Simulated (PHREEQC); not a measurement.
PHREEQC input (ion-association model, wateq4f.dat):

```
SOLUTION 1
  temp 25
  units mol/kgw
  pH 7 charge
  F 0.086
  Si 0.002
END
```

Output (species under 1e-10 mol/kgw left out):

```
Initial solution 1.

-----------------------------Solution composition------------------------------

	Elements           Molality       Moles

	F                 8.600e-02   8.600e-02
	Si                2.000e-03   2.000e-03

----------------------------Description of solution----------------------------

                                       pH  =   2.063      Charge balance
                                       pe  =   4.000
                        Activity of water  =   0.999
                 Ionic strength (mol/kgw)  =   1.151e-02
                       Mass of water (kg)  =   1.000e+00
                 Total alkalinity (eq/kg)  =  -8.600e-02
                       Temperature (°C)  =  25.00
                  Electrical balance (eq)  =  -2.489e-12
 Percent error, 100*(Cat-|An|)/(Cat+|An|)  =  -0.00
                               Iterations  =  15
                                  Total H  = 1.110904e+02
                                  Total O  = 5.550622e+01

----------------------------Distribution of species----------------------------

                                               Log       Log       Log    mole V
   Species          Molality    Activity  Molality  Activity     Gamma  cm³/mol

   H+              9.511e-03   8.644e-03    -2.022    -2.063    -0.042      0.00
   H2O             5.551e+01   9.987e-01     1.744    -0.001     0.000     18.07
F             8.600e-02
   HF              5.292e-02   5.306e-02    -1.276    -1.275     0.001     (0)
   H2F2            7.318e-03   7.337e-03    -2.136    -2.134     0.001     (0)
   F-              4.579e-03   4.093e-03    -2.339    -2.388    -0.049     (0)
   SiF6-2          2.000e-03   1.303e-03    -2.699    -2.885    -0.186     (0)
   HF2-            9.323e-04   8.334e-04    -3.030    -3.079    -0.049     (0)
Si            2.000e-03
   SiF6-2          2.000e-03   1.303e-03    -2.699    -2.885    -0.186     (0)

------------------------------Saturation indices-------------------------------

  Phase               SI** log IAP   log K(298 K,   1 atm)

  Chalcedony       -6.93    -10.49   -3.55  SiO2
  Cristobalite     -6.90    -10.49   -3.59  SiO2
  H2(g)           -12.13    -15.28   -3.15  H2
  H2O(g)           -1.51     -0.00    1.51  H2O
  O2(g)           -58.94    -61.83   -2.89  O2
  Quartz           -6.50    -10.49   -3.98  SiO2
  Silicagel        -7.47    -10.49   -3.02  SiO2
  SiO2(a)          -7.77    -10.49   -2.71  SiO2

**For a gas, SI = log10(fugacity). Fugacity = pressure * phi / 1 atm.
  For ideal gases, phi = 1.
```

Precipitation was switched off in this run. Species that the database lacks are ignored. wateq4f.dat counts part of the HF as a dimer, H2F2, which phreeqc.dat doesn't know; its constant is uncertain. SiF6-2 is the database's only silicon fluoride. Rows of some solids may be left out of the saturation table. The pe isn't typed and stays at its default of 4, so the indices of metals, sulfur and redox gases mean little.
